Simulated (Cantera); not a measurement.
A perfectly stirred reactor is fed with 1.66 % C2H4, 9.74 % O2, 88.6 % N2, at 77000 Pa; it is adiabatic with a 700 K inlet, and is followed from long to short residence time, starting on the burning branch (τ in s: 0.055, 0.026, 0.012, 0.0057, 0.0027, 0.0013, 0.0006, 0.00028, 0.00013, 6.2e-05).

Detailed kinetics in Cantera: GRI-Mech 3.0 (53 species, 325 reactions). GRI-Mech 3.0 was tuned for natural gas; its chemistry of ethylene as a main component is partial and can be far from experiment.

### Question
Predict: blow-out, bracketed by the residence times tried; x(C2H4) at τ = 55.0 ms; x(O2) at τ = 55.0 ms; x(HCO) at τ = 55.0 ms; x(H2O) at τ = 55.0 ms; x(HO2) at τ = 55.0 ms; x(C2H4) at τ = 1.30 ms; x(O2) at τ = 1.30 ms.

### Answer
- blow-out, bracketed by the residence times tried = burning at 2.70 ms, out at 1.30 ms
- x(C2H4) at τ = 55.0 ms = 2.06e-5
- x(O2) at τ = 55.0 ms = 0.0482
- x(HCO) at τ = 55.0 ms = 4.54e-8
- x(H2O) at τ = 55.0 ms = 0.0328
- x(HO2) at τ = 55.0 ms = 6.31e-6
- x(C2H4) at τ = 1.30 ms = 0.0166
- x(O2) at τ = 1.30 ms = 0.0974
